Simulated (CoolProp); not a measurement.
The fluid at 293.15 K and 0.562 MPa is throttled through a valve to 0.374 MPa with no heat exchange. The same conditions are run with several fluids, on thermodynamics alone (safety and materials aside).

Values from CoolProp's reference Helmholtz-energy equation of state of each fluid (C3F8 (R218): Lemmon 2006; CHF3 (R23): Penoncello 2003; R13: Platzer 1990; CH3F (R41): Lemmon 2006; nitrogen: Span 2000). The equations of Platzer and Polt are older, rougher fits.

```tsv
fluid	temperature change (K)	final density (kg/m³)
C3F8 (R218)	(withheld)	(withheld)
CHF3 (R23)	(withheld)	11.2
R13	(withheld)	16.8
CH3F (R41)	(withheld)	(withheld)
nitrogen	-0.4	(withheld)
```

Task: Complete the blanks.

Result: 
- C3F8 (R218), temperature change (K): -3.1
- C3F8 (R218), final density (kg/m³): 32.2
- CHF3 (R23), temperature change (K): -2.6
- R13, temperature change (K): -2.3
- CH3F (R41), temperature change (K): -3.6
- CH3F (R41), final density (kg/m³): 5.48
- nitrogen, final density (kg/m³): 4.31
